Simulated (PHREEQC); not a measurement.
Part of a PHREEQC output (ion-association model, phreeqc.dat) (species under 1e-09 mol/kgw left out):

```
Initial solution 1.

-----------------------------Solution composition------------------------------

	Elements           Molality       Moles

	Cl                1.800e-04   1.800e-04
	N(-3)             1.300e+00   1.300e+00
	Na                1.660e-04   1.660e-04
	Si                8.300e-05   8.300e-05
	Tma               1.800e-04   1.800e-04

----------------------------Description of solution----------------------------

                                       pH  =  12.018      Charge balance
                                       pe  =   4.000
    Specific Conductance (µS/cm,  15°C)  = 1021
                        Density (g/cm³)  =   0.99065
                               Volume (L)  =   1.03191
                        Activity of water  =   0.978
                 Ionic strength (mol/kgw)  =   5.263e-03
                       Mass of water (kg)  =   1.000e+00
                 Total alkalinity (eq/kg)  =   1.300e+00
                       Temperature (°C)  =  15.00
                  Electrical balance (eq)  =   5.138e-14
 Percent error, 100*(Cat-|An|)/(Cat+|An|)  =   0.00
                               Iterations  =  10
                                  Total H  = 1.149226e+02
                                  Total O  = 5.551154e+01

----------------------------Distribution of species----------------------------

                                               Log       Log       Log    mole V
   Species          Molality    Activity  Molality  Activity     Gamma  cm³/mol

   OH-             4.994e-03   4.622e-03    -2.302    -2.335    -0.034     -4.59
   H2O             5.551e+01   9.778e-01     1.744    -0.010     0.000     18.03
Cl            1.800e-04
   Cl-             1.800e-04   1.667e-04    -3.745    -3.778    -0.033     17.71
N(-3)         1.300e+00
   NH3             1.295e+00   1.297e+00     0.112     0.113     0.001     23.89
   NH4+            4.913e-03   4.540e-03    -2.309    -2.343    -0.034     17.61
Na            1.660e-04
   Na+             1.660e-04   1.539e-04    -3.780    -3.813    -0.033     -2.03
Si            8.300e-05
   H3SiO4-         7.882e-05   7.301e-05    -4.103    -4.137    -0.033     27.68
   H2SiO4-2        3.489e-06   2.592e-06    -5.457    -5.586    -0.129     (0)
   H4SiO4          6.883e-07   6.891e-07    -6.162    -6.162     0.001     53.05
Tma           1.800e-04
   Tma+            1.800e-04   1.667e-04    -3.745    -3.778    -0.033     (0)

------------------------------Saturation indices-------------------------------

  Phase               SI** log IAP   log K(288 K,   1 atm)

  Chalcedony       -2.47     -6.14   -3.67  SiO2
  H2(g)           -32.07    -35.14   -3.07  H2
  H2O(g)           -1.78     -0.01    1.77  H2O
  Halite           -9.15     -7.59    1.56  NaCl
  NH3(g)           -1.90      0.11    2.01  NH3
  O2(g)           -22.64    -25.46   -2.81  O2
  Quartz           -2.01     -6.14   -4.13  SiO2
  SiO2(a)          -3.35     -6.14   -2.80  SiO2

**For a gas, SI = log10(fugacity). Fugacity = pressure * phi / 1 atm.
  For ideal gases, phi = 1.
```

Task: What share of the Si does its main species hold, and what mean charge does dissolved Si carry?

Result: H3SiO4- holds 95 % of the Si; over all its species the charge per Si is -1.03.

This is a speciation only: nothing precipitates in the calculation. (CH3)4N+ isn't in the database: it is added as a free cation with an ion size of 4 Å. Rows of some solids may be left out of the saturation table. The pe isn't typed and stays at its default of 4, so the indices of metals, sulfur and redox gases mean little. The printed conductance leaves out ions that have no diffusion coefficient in the database. Solids whose constants lack an enthalpy keep their 25 °C log K in the table.
